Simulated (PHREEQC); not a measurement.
PHREEQC input (ion-association model, wateq4f.dat):

```
SOLUTION 1
  temp 20
  units mol/kgw
  pH 7 charge
  F 0.06056
  Si 0.00026
  N(-3) 0.00052
  As(5) 0.00054
  Cl 0.00048
END
```

Output (species under 1e-12 mol/kgw left out):

```
Initial solution 1.

-----------------------------Solution composition------------------------------

	Elements           Molality       Moles

	As(5)             5.400e-04   5.400e-04
	Cl                4.800e-04   4.800e-04
	F                 6.056e-02   6.056e-02
	N(-3)             5.200e-04   5.200e-04
	Si                2.600e-04   2.600e-04

----------------------------Description of solution----------------------------

                                       pH  =   2.201      Charge balance
                                       pe  =   4.000
                        Activity of water  =   0.999
                 Ionic strength (mol/kgw)  =   7.597e-03
                       Mass of water (kg)  =   1.000e+00
                 Total alkalinity (eq/kg)  =  -6.106e-02
                       Temperature (°C)  =  20.00
                  Electrical balance (eq)  =  -9.231e-15
 Percent error, 100*(Cat-|An|)/(Cat+|An|)  =  -0.00
                               Iterations  =  10
                                  Total H  = 1.110756e+02
                                  Total O  = 5.550838e+01

----------------------------Distribution of species----------------------------

                                               Log       Log       Log    mole V
   Species          Molality    Activity  Molality  Activity     Gamma  cm³/mol

   H+              6.817e-03   6.288e-03    -2.166    -2.201    -0.035      0.00
   OH-             1.183e-12   1.079e-12   -11.927   -11.967    -0.040     (0)
   H2O             5.551e+01   9.990e-01     1.744    -0.000     0.000     18.05
As(5)         5.400e-04
   H3AsO4          2.816e-04   2.821e-04    -3.550    -3.550     0.001     (0)
   H2AsO4-         2.584e-04   2.360e-04    -3.588    -3.627    -0.039     (0)
   HAsO4-2         3.650e-09   2.540e-09    -8.438    -8.595    -0.158     (0)
Cl            4.800e-04
   Cl-             4.800e-04   4.378e-04    -3.319    -3.359    -0.040     (0)
F             6.056e-02
   HF              4.141e-02   4.149e-02    -1.383    -1.382     0.001     (0)
   H2F2            5.351e-03   5.360e-03    -2.272    -2.271     0.001     (0)
   F-              5.274e-03   4.809e-03    -2.278    -2.318    -0.040     (0)
   HF2-            8.050e-04   7.341e-04    -3.094    -3.134    -0.040     (0)
   SiF6-2          2.600e-04   1.823e-04    -3.585    -3.739    -0.154     (0)
N(-3)         5.200e-04
   NH4+            5.200e-04   4.749e-04    -3.284    -3.323    -0.039     (0)
   NH3             3.004e-11   3.004e-11   -10.522   -10.522     0.000     (0)
Si            2.600e-04
   SiF6-2          2.600e-04   1.823e-04    -3.585    -3.739    -0.154     (0)
   H4SiO4          3.876e-12   3.883e-12   -11.412   -11.411     0.001     (0)

------------------------------Saturation indices-------------------------------

  Phase               SI** log IAP   log K(293 K,   1 atm)

  As2O5(cr)       -15.42     -7.10    8.32  As2O5
  Chalcedony       -7.80    -11.41   -3.61  SiO2
  Cristobalite     -7.75    -11.41   -3.66  SiO2
  H2(g)           -12.40    -15.53   -3.13  H2
  H2O(g)           -1.64     -0.00    1.64  H2O
  NH3(g)          -12.39    -10.52    1.87  NH3
  O2(g)           -60.11    -62.96   -2.85  O2
  Quartz           -7.35    -11.41   -4.06  SiO2
  Silicagel        -8.34    -11.41   -3.07  SiO2
  SiO2(a)          -8.66    -11.41   -2.75  SiO2

**For a gas, SI = log10(fugacity). Fugacity = pressure * phi / 1 atm.
  For ideal gases, phi = 1.
```

This is a speciation only: nothing precipitates in the calculation. wateq4f.dat counts part of the HF as a dimer, H2F2, which phreeqc.dat doesn't know; its constant is uncertain. SiF6-2 is the database's only silicon fluoride. Rows of some solids may be left out of the saturation table. The pe isn't typed and stays at its default of 4, so the indices of metals, sulfur and redox gases mean little.
